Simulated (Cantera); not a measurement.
Predominance diagram of B at 1177 °C against the partial pressures of O2 and N2 (log10, bar). Source: NASA polynomial tables (part measured, part estimated), evaluated in Cantera. Candidates: B(s), BN(s), B2O3(l). Only these pure phases compete in this equilibrium. 

Problem. Which phase is stable at these pairs, and which metal-bearing vapour leads over it? (1, -3); (-12.3, 0); (-22.6, -15); (-21.1, -7.5); (-21.1, -10.5); (-6.4, -15); (-22.6, -9)

Solution. 
```csv
log p(O2),log p(N2),phase,chief vapour,log p (bar)
1,-3,B2O3(l),BO2,-5.1
-12.3,0,B2O3(l),B2O3,-5.1
-22.6,-15,B(s),B2O2,-4.9
-21.1,-7.5,B2O3(l),B2O2,-5.0
-21.1,-10.5,B2O3(l),B2O2,-5.0
-6.4,-15,B2O3(l),B2O3,-5.1
-22.6,-9,B(s),B2O2,-4.9
```
